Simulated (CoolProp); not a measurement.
A single-stage vapour-compression cycle with 1-butene: evaporating at 265.15 K (dew point), condensing at 295.15 K (bubble point), superheat 8 K, subcooling 8 K, compressor efficiency 0.9, no pressure losses. Each further row changes one setting.

Model: reference Helmholtz-energy equation of state, Lemmon 2005, in CoolProp. It is a short technical equation, of lower accuracy than the large ones.

| case | cooling COP | pressure ratio | discharge temperature (K) | refrigerating effect (kJ/kg) | volumetric capacity (kJ/m³) |
|---|---|---|---|---|---|
| as stated | ___ | 2.86 | 308.8 | 357 | 867 |
| evaporating temperature 270.15 K | 9.35 | 2.36 | 307.4 | 363 | ___ |
| condensing temperature 290.15 K | 9.18 | ___ | ___ | 368 | 895 |
| subcooling 13 K | ___ | 2.86 | 308.8 | 368 | 895 |
| superheat 18 K | 7.53 | 2.86 | 318.8 | 372 | 868 |
| compressor efficiency 0.8 | 6.69 | 2.86 | 312.3 | 357 | 867 |

### Question
Fill in the missing entries.

### Answer

- as stated, cooling COP: 7.52
- evaporating temperature 270.15 K, volumetric capacity (kJ/m³): 1060
- condensing temperature 290.15 K, pressure ratio: 2.44
- condensing temperature 290.15 K, discharge temperature (K): 303.2
- subcooling 13 K, cooling COP: 7.76
